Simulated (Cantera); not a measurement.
## Stirred combustor or abatement burner

A perfectly stirred reactor is fed with 4.62 % C2H4, 20.1 % O2, 75.3 % N2, equivalence ratio 0.69, at 360000 Pa; it is adiabatic with a 675 K inlet, and is followed from long to short residence time, starting on the burning branch (τ in s: 0.13, 0.059, 0.026, 0.012, 0.0051, 0.0022, 0.00099, 0.00044, 0.00019, 8.5e-05, 3.7e-05).

Model: GRI-Mech 3.0 (53 species, 325 reactions), integrated in Cantera. GRI-Mech 3.0 was tuned for natural gas; its chemistry of ethylene as a main component is partial and can be far from experiment.

| τ (s) | T (K) | x C2H4 | x O2 | x OH | x CH2 | x HCO | x CO | x C2H |
|---|---|---|---|---|---|---|---|---|
| 0.13 | 2253 | 3.58e-7 | 0.0601 | 0.00315 | 6.79e-9 | 2.55e-9 | 0.00176 | 1.93e-9 |
| 0.059 | 2255 | 7.63e-7 | 0.0607 | 0.00324 | 1.49e-8 | 5.55e-9 | 0.00186 | 4.11e-9 |
| 0.026 | 2255 | 1.64e-6 | 0.0614 | 0.00337 | 3.32e-8 | 1.26e-8 | 0.00205 | 8.83e-9 |
| 0.012 | 2252 | 3.29e-6 | 0.0618 | 0.00359 | 7.00e-8 | 2.78e-8 | 0.00241 | 1.75e-8 |
| 0.0051 | 2243 | 6.67e-6 | 0.0623 | 0.00401 | 1.55e-7 | 6.75e-8 | 0.00320 | 3.44e-8 |
| 0.0022 | 2226 | 1.25e-5 | 0.0629 | 0.00468 | 3.26e-7 | 1.65e-7 | 0.00464 | 6.08e-8 |
| 0.00099 | 2199 | 2.14e-5 | 0.0638 | 0.00552 | 6.27e-7 | 3.88e-7 | 0.00684 | 9.64e-8 |
| 0.00044 | 2159 | 3.66e-5 | 0.0650 | 0.00645 | 1.17e-6 | 9.30e-7 | 0.0101 | 1.45e-7 |
| 0.00019 | 2102 | 6.51e-5 | 0.0670 | 0.00730 | 2.18e-6 | 2.28e-6 | 0.0146 | 2.13e-7 |
| 8.5e-5 | 2032 | 0.000120 | 0.0697 | 0.00779 | 3.93e-6 | 5.32e-6 | 0.0203 | 2.99e-7 |
| 3.7e-5 | 1941 | 0.000251 | 0.0743 | 0.00768 | 7.42e-6 | 1.27e-5 | 0.0283 | 4.18e-7 |
x: mole fraction; the columns are a selection and need not sum to one.
